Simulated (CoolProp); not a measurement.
CF3OCH3 (HFE-143m) at several states: Z from the reference equation and from simpler models built on Tc = 377.9 K, pc = 3645 kPa, ω = 0.289; each cubic takes its own stable root.

Values from CoolProp's reference Helmholtz-energy equation of state, Akasaka 2012.

```json
[
 {"T (K)": "296.5", "p (kPa)": "17.3", "phase": "gas", "reference": "0.9958"},
 {"T (K)": "266.1", "p (kPa)": "1220", "phase": "liquid", "reference": "0.04620"},
 {"T (K)": "401.4", "p (kPa)": "7200", "phase": "supercritical", "reference": "0.3243"}
]
```

Problem. How far does each simpler model (Redlich-Kwong, Soave-Redlich-Kwong, Peng-Robinson) lie from the reference over these 3 states: mean and median of the absolute difference, and the worst?

Solution. 
- Redlich-Kwong: mean 14.6 %, median 19.6 %, worst +24.1 % at 266.1 K and 1220 kPa
- Soave-Redlich-Kwong: mean 15.0 %, median 18.7 %, worst +26.3 % at 401.4 K and 7200 kPa
- Peng-Robinson: mean 6.9 %, median 4.9 %, worst +15.9 % at 401.4 K and 7200 kPa
